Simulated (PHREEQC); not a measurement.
3.2 g of hydrous ferric oxide (600 m²/g; 0.2 weak and 0.005 strong sites per Fe, Dzombak-Morel constants, diffuse double layer) in 1 kg of water with 0.01 mol/kgw of an inert sodium salt, at 25 °C; the pH is set by adding NaOH or the inert anion's acid. Oxygen alone is held at its pressure in air (log pO2 = -0.68). CO2 from the air is kept out. Nothing may precipitate in this run.

Base run: PHREEQC, ion-association model, wateq4f.dat. Each further column changes one thing. The table gives surface charge σ (C/m²).

| pH | base | background salt from 0.01 to 0.001 mol/kgw | oxide from 3.2 to 16 g/kgw | 0.0012 mol/kgw CdCl2 added |
|---|---|---|---|---|
| 3 | 0.332 | 0.294 | 0.348 | 0.338 |
| 4 | 0.226 | 0.151 | 0.257 | 0.238 |
| 5.5 | 0.079 | 0.035 | 0.087 | 0.087 |
| 6.5 | 0.031 | 0.011 | 0.032 | 0.037 |
| 7.5 | 0.008 | 0.003 | 0.008 | 0.015 |
| 8.5 | -0.005 | -0.002 | -0.005 | -0.001 |
| 10 | -0.041 | -0.016 | -0.044 | -0.031 |
| 11 | -0.102 | -0.060 | -0.113 | -0.080 |

The oxide is taken as insoluble; below pH 4 it would dissolve.
